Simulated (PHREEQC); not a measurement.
A solution holds 2.2 mmol/kgw NaAsO2, 38 mmol/kgw NH3 and 18 mmol/kgw NaCl, at 25 °C. Closed to the air; pH follows from the charge balance.

Computed with PHREEQC (ion-association model, wateq4f.dat).

No solid was allowed to form.

Task: What pH, ionic strength does the model give?

Result: pH 10.91; ionic strength 0.0211 mol/kgw.

Task: In which forms is As present?

Result: H2AsO3- 99 %, H3AsO3 1.5 % of the As.
